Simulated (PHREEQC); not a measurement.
Solution (50 °C): 0.017 mol CaCl2, 0.00079 mol Mg(NO3)2 and 0.00057 mol Al(NO3)3 per kg of water. Closed to the air; pH follows from the charge balance.

The numbers come from PHREEQC with the ion-association model, phreeqc.dat.

### Question
Give the saturation index SI = log(IAP/K) of Al(OH)3(a) (Al(OH)3), Gibbsite (Al(OH)3), before anything precipitates. Which could form?

### Answer
Al(OH)3(a) -1.48; Gibbsite +1.00. Supersaturated: Gibbsite. (pH 3.94.)

Away from 25 °C the constants follow the database's enthalpies or fits; those with neither stay at their 25 °C values.
